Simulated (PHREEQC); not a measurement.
**Buffer: speciation**

Solution (25 °C): 0.012 mol NaHCO3, 0.002 mol K2HPO4 and 0.89 mol KCl per kg of water. Closed to the air; pH follows from the charge balance.

Computed with PHREEQC (ion-association model, phreeqc.dat).

No solid was allowed to form.

**Question.** Estimate the pH, activity of water.

**Answer.** pH 8.01; activity of water 0.969.

**Question.** In which forms is C present?

**Answer.** HCO3- 97 %, CO3-2 1.6 %, CO2 1.2 % of the C.

The ionic strength is past about 0.7 mol/kgw, beyond the range of this activity model, so the values are rough.
